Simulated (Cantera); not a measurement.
A perfectly stirred reactor is fed with 5.45 % C2H6, 19.9 % O2, 74.7 % N2, equivalence ratio 0.96, at 3000 Torr; it is adiabatic with a 450 K inlet, and is followed from long to short residence time, starting on the burning branch (τ in s: 0.052, 0.023, 0.01, 0.0044, 0.0019, 0.00083, 0.00036, 0.00016, 7e-05, 3e-05, 1.3e-05).

Computed with Cantera and GRI-Mech 3.0 (53 species, 325 reactions).

Predict: blow-out, bracketed by the residence times tried; x(C2H6) at τ = 52.0 ms; x(O2) at τ = 52.0 ms; x(C2H4) at τ = 52.0 ms; x(N2O) at τ = 52.0 ms; x(NO) at τ = 52.0 ms; x(C2H6) at τ = 0.830 ms; x(O2) at τ = 0.830 ms; x(C2H4) at τ = 0.830 ms; x(N2O) at τ = 0.830 ms; x(NO) at τ = 0.830 ms.


| Quantity | Result |
|---|---|
| blow-out, bracketed by the residence times tried | burning at 30.0 µs, out at 13.0 µs |
| x(C2H6) at τ = 52.0 ms | 1.09e-7 |
| x(O2) at τ = 52.0 ms | 0.0108 |
| x(C2H4) at τ = 52.0 ms | 2.84e-7 |
| x(N2O) at τ = 52.0 ms | 4.16e-7 |
| x(NO) at τ = 52.0 ms | 0.00223 |
| x(C2H6) at τ = 0.830 ms | 5.82e-6 |
| x(O2) at τ = 0.830 ms | 0.0171 |
| x(C2H4) at τ = 0.830 ms | 1.10e-5 |
| x(N2O) at τ = 0.830 ms | 5.06e-7 |
| x(NO) at τ = 0.830 ms | 0.000357 |
